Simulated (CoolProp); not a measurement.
A simple Rankine cycle with isopentane: condensing at 329.15 K, boiler at 0.742 MPa, turbine inlet 499 K, turbine efficiency 0.6, pump efficiency 0.8, no recuperator. Each further row changes one setting.

Model: reference Helmholtz-energy equation of state, Lemmon 2006, in CoolProp. It is a short technical equation, of lower accuracy than the large ones.

```
case                             thermal efficiency (%)  net work (kJ/kg)  heat in (kJ/kg)  turbine exit temperature (K)  volume ratio over the turbine
-------------------------------  ----------------------  ----------------  ---------------  ----------------------------  -----------------------------
as stated                                           5.1               ___              687                         481.6                           3.05
condensing temperature 321.15 K                     5.9              42.0              ___                         478.3                           3.84
boiler pressure 0.519 MPa                           ___              24.2              ___                         487.5                            ___
turbine efficiency 0.5                              4.2               ___              687                           ___                            ___
```

Task: What belongs in the gaps?

Result: 
- as stated, net work (kJ/kg): 34.8
- condensing temperature 321.15 K, heat in (kJ/kg): 707
- boiler pressure 0.519 MPa, thermal efficiency (%): 3.5
- boiler pressure 0.519 MPa, heat in (kJ/kg): 691
- boiler pressure 0.519 MPa, volume ratio over the turbine: 2.12
- turbine efficiency 0.5, net work (kJ/kg): 28.8
- turbine efficiency 0.5, turbine exit temperature (K): 484.0
- turbine efficiency 0.5, volume ratio over the turbine: 3.07
